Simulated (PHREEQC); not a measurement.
Part of a PHREEQC output (ion-association model, wateq4f.dat) (species under 1e-09 mol/kgw left out):

```
Initial solution 1.

-----------------------------Solution composition------------------------------

	Elements           Molality       Moles

	As(5)             9.500e-04   9.500e-04
	N(-3)             1.100e-04   1.100e-04
	Na                1.159e-01   1.159e-01
	Se(4)             5.700e-02   5.700e-02

----------------------------Description of solution----------------------------

                                       pH  =  10.283      Charge balance
                                       pe  =   4.000
                        Activity of water  =   0.997
                 Ionic strength (mol/kgw)  =   1.738e-01
                       Mass of water (kg)  =   1.000e+00
                 Total alkalinity (eq/kg)  =   1.060e-03
                       Temperature (°C)  =  25.00
                  Electrical balance (eq)  =  -3.469e-16
 Percent error, 100*(Cat-|An|)/(Cat+|An|)  =  -0.00
                               Iterations  =   9
                                  Total H  = 1.110142e+02
                                  Total O  = 5.568128e+01

----------------------------Distribution of species----------------------------

                                               Log       Log       Log    mole V
   Species          Molality    Activity  Molality  Activity     Gamma  cm³/mol

   OH-             2.665e-04   1.914e-04    -3.574    -3.718    -0.144     (0)
   H2O             5.551e+01   9.970e-01     1.744    -0.001     0.000     18.07
As(5)         9.500e-04
   HAsO4-2         8.063e-04   2.586e-04    -3.093    -3.587    -0.494     (0)
   AsO4-3          1.434e-04   1.110e-05    -3.843    -4.955    -1.111     (0)
   H2AsO4-         2.590e-07   1.949e-07    -6.587    -6.710    -0.123     (0)
N(-3)         1.100e-04
   NH3             9.808e-05   9.808e-05    -4.008    -4.008     0.000     (0)
   NH4+            1.192e-05   8.974e-06    -4.924    -5.047    -0.123     (0)
Na            1.159e-01
   Na+             1.159e-01   8.705e-02    -0.936    -1.060    -0.124     (0)
Se(4)         5.700e-02
   SeO3-2          5.660e-02   1.815e-02    -1.247    -1.741    -0.494     (0)
   HSeO3-          3.978e-04   2.993e-04    -3.400    -3.524    -0.123     (0)

------------------------------Saturation indices-------------------------------

  Phase               SI** log IAP   log K(298 K,   1 atm)

  As2O5(cr)       -37.61    -29.38    8.23  As2O5
  H2(g)           -28.57    -31.72   -3.15  H2
  H2O(g)           -1.51     -0.00    1.51  H2O
  NH3(g)           -5.78     -4.01    1.77  NH3
  O2(g)           -26.06    -28.95   -2.89  O2
  SeO2            -13.93    -22.31   -8.38  SeO2

**For a gas, SI = log10(fugacity). Fugacity = pressure * phi / 1 atm.
  For ideal gases, phi = 1.
```

### Question
What share of the As does its main species hold, and what mean charge does dissolved As carry?

### Answer
HAsO4-2 holds 85 % of the As; over all its species the charge per As is -2.15.

This is a speciation only: nothing precipitates in the calculation. Rows of some solids may be left out of the saturation table. The pe isn't typed and stays at its default of 4, so the indices of metals, sulfur and redox gases mean little.
